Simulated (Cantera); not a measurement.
Standard-state values (1 bar) from the NASA 1993 polynomials, evaluated with Cantera. Values are per mole of reaction as written; species without (g) are pure solids or liquids, kept so even where they would boil at 1 bar. NbO: taken at fixed stoichiometry.

Ti + O2(g) = TiO2

```
T (K)  ΔH° (kJ)  ΔS° (J/K)  ΔG° (kJ)  log10 K     condensed phases
-----  --------  ---------  --------  -------  -------------------
300      -944.8     -185.6    -889.1   154.80  Ti(α), TiO2(rutile)
575      -943.0     -181.6    -838.5    76.17  Ti(α), TiO2(rutile)
775         [?]        [?]       [?]      [?]  Ti(α), TiO2(rutile)
975      -939.4     -176.8    -767.0    41.09  Ti(α), TiO2(rutile)
1175     -942.4     -179.3    -731.7    32.53  Ti(β), TiO2(rutile)
1375     -940.2     -177.6    -696.0    26.44  Ti(β), TiO2(rutile)
1575        [?]        [?]       [?]      [?]  Ti(β), TiO2(rutile)
1775     -937.5     -175.8    -625.4    18.40  Ti(β), TiO2(rutile)
1975     -951.9     -183.2    -590.0    15.60  Ti(l), TiO2(rutile)
2175        [?]        [?]       [?]      [?]       Ti(l), TiO2(l)
```

Problem. Complete the blanks.

Solution. 
- 775, ΔH° (kJ): -941.1
- 775, ΔS° (J/K): -178.7
- 775, ΔG° (kJ): -802.5
- 775, log10 K: 54.09
- 1575, ΔH° (kJ): -938.5
- 1575, ΔS° (J/K): -176.5
- 1575, ΔG° (kJ): -660.6
- 1575, log10 K: 21.91
- 2175, ΔH° (kJ): -885.1
- 2175, ΔS° (J/K): -151.9
- 2175, ΔG° (kJ): -554.7
- 2175, log10 K: 13.32
